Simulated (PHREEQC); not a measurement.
**Brine: speciation**

Solution (25 °C): 7 mmol/kgw NaCl, 81 mmol/kgw SrCl2 and 70 mmol/kgw LiCl. Closed to the air; pH follows from the charge balance.

Model: ion-association model, phreeqc.dat, run in PHREEQC.

Each row changes one thing in this solution. No solid was allowed to form.

```
case                          ionic strength (mol/kgw)  SI of Halite (NaCl)
----------------------------  ------------------------  -------------------
as made                                          0.320                -4.65
SrCl2 left out                                     [?]                -5.04
temperature from 25 to 80 °C                     0.320                  [?]
diluted 10-fold with water                      0.0320                -6.49
0.063 mol/kgw K2SO4 added                          [?]                  [?]
diluted 100-fold with water                    0.00320                -8.40
```

Problem. Complete the blanks.

Solution. 
- SrCl2 left out, ionic strength (mol/kgw): 0.0770
- temperature from 25 to 80 °C, SI of Halite (NaCl): -4.72
- 0.063 mol/kgw K2SO4 added, ionic strength (mol/kgw): 0.407
- 0.063 mol/kgw K2SO4 added, SI of Halite (NaCl): -4.68

Species that the database lacks are ignored. Some of these states are supersaturated (in Celestite, for instance). Away from 25 °C the constants follow the database's enthalpies or fits; those with neither stay at their 25 °C values.
